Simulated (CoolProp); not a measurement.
Acetone at 334.3 K and 0.055 MPa is compressed adiabatically to 0.412 MPa with isentropic efficiency 0.85. Each further row changes one setting.

The numbers come from the reference Helmholtz-energy equation of state, Lemmon 2006 in CoolProp. It is a short technical equation, of lower accuracy than the large ones.

```tsv
case	work (kJ/kg)	final temperature (K)	final density (kg/m³)
as stated	[?]	[?]	[?]
efficiency 1	102	410.9	[?]
efficiency 0.65	157	441.2	[?]
```

Task: Fill in the missing entries.

Result: 
- as stated, work (kJ/kg): 120
- as stated, final temperature (K): 420.9
- as stated, final density (kg/m³): 7.38
- efficiency 1, final density (kg/m³): 7.62
- efficiency 0.65, final density (kg/m³): 6.94
